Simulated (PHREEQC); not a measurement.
Part of a PHREEQC output (ion-association model, phreeqc.dat) (species under 1e-09 mol/kgw left out):

```
Initial solution 1.

-----------------------------Solution composition------------------------------

	Elements           Molality       Moles

	Al                1.880e-02   1.880e-02
	Mn(2)             1.700e-03   1.700e-03
	S(6)              1.699e-01   1.699e-01

----------------------------Description of solution----------------------------

                                       pH  =   0.900      Charge balance
                                       pe  =   4.000
    Specific Conductance (µS/cm,  20°C)  = 45516
                        Density (g/cm³)  =   1.01012
                               Volume (L)  =   1.00701
                        Activity of water  =   0.994
                 Ionic strength (mol/kgw)  =   2.217e-01
                       Mass of water (kg)  =   1.000e+00
                 Total alkalinity (eq/kg)  =  -2.800e-01
                       Temperature (°C)  =  20.00
                  Electrical balance (eq)  =  -2.138e-14
 Percent error, 100*(Cat-|An|)/(Cat+|An|)  =  -0.00
                               Iterations  =  13
                                  Total H  = 1.112924e+02
                                  Total O  = 5.618582e+01

----------------------------Distribution of species----------------------------

                                               Log       Log       Log    mole V
   Species          Molality    Activity  Molality  Activity     Gamma  cm³/mol

   H+              1.583e-01   1.258e-01    -0.801    -0.900    -0.100      0.00
   H2O             5.551e+01   9.944e-01     1.744    -0.002     0.000     18.05
Al            1.880e-02
   AlSO4+          1.242e-02   8.986e-03    -1.906    -2.046    -0.141     (0)
   Al(SO4)2-       3.154e-03   2.282e-03    -2.501    -2.642    -0.141     (0)
   Al+3            2.913e-03   3.691e-04    -2.536    -3.433    -0.897    -40.50
   AlHSO4+2        3.135e-04   9.621e-05    -3.504    -4.017    -0.513     (0)
   AlOH+2          6.902e-08   2.086e-08    -7.161    -7.681    -0.520    -26.76
Mn(2)         1.700e-03
   Mn+2            1.211e-03   3.878e-04    -2.917    -3.411    -0.495    -17.56
   MnSO4           4.889e-04   5.145e-04    -3.311    -3.289     0.022     24.92
S(6)          1.699e-01
   HSO4-           1.214e-01   9.038e-02    -0.916    -1.044    -0.128     40.29
   SO4-2           2.894e-02   8.222e-03    -1.538    -2.085    -0.547     15.38
   AlSO4+          1.242e-02   8.986e-03    -1.906    -2.046    -0.141     (0)
   Al(SO4)2-       3.154e-03   2.282e-03    -2.501    -2.642    -0.141     (0)
   MnSO4           4.889e-04   5.145e-04    -3.311    -3.289     0.022     24.92
   AlHSO4+2        3.135e-04   9.621e-05    -3.504    -4.017    -0.513     (0)

------------------------------Saturation indices-------------------------------

  Phase               SI** log IAP   log K(293 K,   1 atm)

  Al(OH)3(a)      -11.87     -0.74   11.13  Al(OH)3
  Gibbsite         -9.13     -0.74    8.40  Al(OH)3
  H2(g)            -9.84    -12.93   -3.09  H2
  H2O(g)           -1.64     -0.00    1.63  H2O
  Hausmannite     -57.33      4.96   62.29  Mn3O4
  Manganite       -22.06      3.28   25.34  MnOOH
  O2(g)           -65.31    -68.17   -2.85  O2
  Pyrochroite     -16.82     -1.62   15.20  Mn(OH)2
  Pyrolusite      -34.01      8.18   42.19  MnO2:H2O

**For a gas, SI = log10(fugacity). Fugacity = pressure * phi / 1 atm.
  For ideal gases, phi = 1.
```

**Question.** What share of the Al does its main species hold, and what mean charge does dissolved Al carry?

**Answer.** AlSO4+ holds 66 % of the Al; over all its species the charge per Al is 0.99.

No solid was allowed to form. Species that the database lacks are ignored. Rows of some solids may be left out of the saturation table. The pe isn't typed and stays at its default of 4, so the indices of metals, sulfur and redox gases mean little. The printed conductance leaves out ions that have no diffusion coefficient in the database.
